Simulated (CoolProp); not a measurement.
A simple Rankine cycle with acetone: condensing at 298.15 K, boiler at 0.178 MPa, turbine inlet 496.7 K, turbine efficiency 0.9, pump efficiency 0.7, no recuperator. Each further row changes one setting.

Values from CoolProp's reference Helmholtz-energy equation of state, Lemmon 2006. It is a short technical equation, of lower accuracy than the large ones.

| case | thermal efficiency (%) | net work (kJ/kg) | heat in (kJ/kg) | turbine exit temperature (K) | volume ratio over the turbine |
|---|---|---|---|---|---|
| as stated | 12.2 | 103 | 848 | [?] | 5.15 |
| turbine inlet 516.7 K | 12.2 | 108 | 886 | 455.9 | 5.17 |
| condensing temperature 290.15 K | [?] | 123 | 865 | 424.8 | 7.17 |
| boiler pressure 0.125 MPa | [?] | [?] | 850 | 448.5 | [?] |
| turbine efficiency 0.8 | 10.8 | [?] | 848 | [?] | 5.23 |

**Question.** What belongs in the gaps?

**Answer.** 
- as stated, turbine exit temperature (K): 436.5
- condensing temperature 290.15 K, thermal efficiency (%): 14.2
- boiler pressure 0.125 MPa, thermal efficiency (%): 9.9
- boiler pressure 0.125 MPa, net work (kJ/kg): 84.1
- boiler pressure 0.125 MPa, volume ratio over the turbine: 3.70
- turbine efficiency 0.8, net work (kJ/kg): 92.0
- turbine efficiency 0.8, turbine exit temperature (K): 443.2
